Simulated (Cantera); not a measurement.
# Thermodynamics of metals in furnace atmospheres, feed Ti + CO + N2

Feed: 1 mol Ti, 0.1 mol CO, 19 mol N2, equilibrated at 0.200 bar.

Equilibrium computed with Cantera from the NASA thermochemical tables; the gas is ideal and each condensed phase is pure. Candidate condensed phases: C, Ti, TiC, TiN, TiO, TiO2, Ti2O3, Ti3O5, Ti4O7; 27 gas species. Mutual solubility and eutectic melting of coexisting phases are not modelled. TiN: taken at fixed stoichiometry. Kinetics and transport are ignored.

| T (K) | x N2 | x CO | x CO2 | x CN | x C2N2 | n C(graphite) | n TiN(s) | n TiO2(rutile) |
|---|---|---|---|---|---|---|---|---|
| 925 | 1.000 | 0.000403 | 9.76e-8 | <1e-12 | <1e-12 | 0.0925 | 0.954 | 0.0463 |
| 1025 | 0.995 | 0.00450 | 1.39e-6 | <1e-12 | <1e-12 | 0.0163 | 0.992 | 0.00814 |
| 1125 | 0.995 | 0.00538 | 3.38e-7 | <1e-12 | <1e-12 | 0 | 1.00 | 0 |
| 1225 | 0.995 | 0.00538 | 7.74e-8 | <1e-12 | 1.24e-11 | 0 | 1.00 | 0 |
| 1325 | 0.995 | 0.00538 | 2.23e-8 | 1.98e-12 | 1.26e-10 | 0 | 1.00 | 0 |
| 1425 | 0.995 | 0.00538 | 7.72e-9 | 3.21e-11 | 9.21e-10 | 0 | 1.00 | 0 |
| 1525 | 0.995 | 0.00538 | 4.71e-9 | 2.36e-10 | 2.24e-9 | 0 | 1.00 | 0 |
| 1625 | 0.995 | 0.00538 | 4.82e-9 | 8.66e-10 | 1.98e-9 | 0 | 1.00 | 0 |
| 1725 | 0.995 | 0.00538 | 5.42e-9 | 2.48e-9 | 1.47e-9 | 0 | 1.00 | 0 |
| 1825 | 0.995 | 0.00538 | 7.02e-9 | 5.45e-9 | 8.40e-10 | 0 | 1.00 | 0 |
x: gas mole fraction; n: condensed amount in mol.

From 925 K to 1025 K the condensed part is C(graphite) + TiN(s) + TiO2(rutile). From 1125 K to 1825 K the condensed part is TiN(s).
